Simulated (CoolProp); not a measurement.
The fluid at 293.15 K and 16 MPa is throttled through a valve to 9.41 MPa with no heat exchange. The same conditions are run with several fluids, on thermodynamics alone (safety and materials aside).

Computed with CoolProp (reference Helmholtz-energy equation of state of each fluid (the fluoroketone C6F12O (FK-5-1-12): McLinden 2015; R1123: Akasaka 2020; dodecamethylpentasiloxane (MD3M): Thol 2019; neopentane: Lemmon 2006; isobutene: Lemmon 2005)).

**Question.** Rank the fluoroketone C6F12O (FK-5-1-12), R1123, dodecamethylpentasiloxane (MD3M), neopentane, isobutene by temperature change (K), highest first.

**Answer.** dodecamethylpentasiloxane (MD3M) (+3.1), neopentane (+2.7), isobutene (+2.3), the fluoroketone C6F12O (FK-5-1-12) (+2.0), R1123 (+0.1)

```json
[
 {"fluid": "the fluoroketone C6F12O (FK-5-1-12)", "final density (kg/m³)": "1650"},
 {"fluid": "R1123", "final density (kg/m³)": "1090"},
 {"fluid": "dodecamethylpentasiloxane (MD3M)", "final density (kg/m³)": "883"},
 {"fluid": "neopentane", "final density (kg/m³)": "602"},
 {"fluid": "isobutene", "final density (kg/m³)": "606"}
]
```
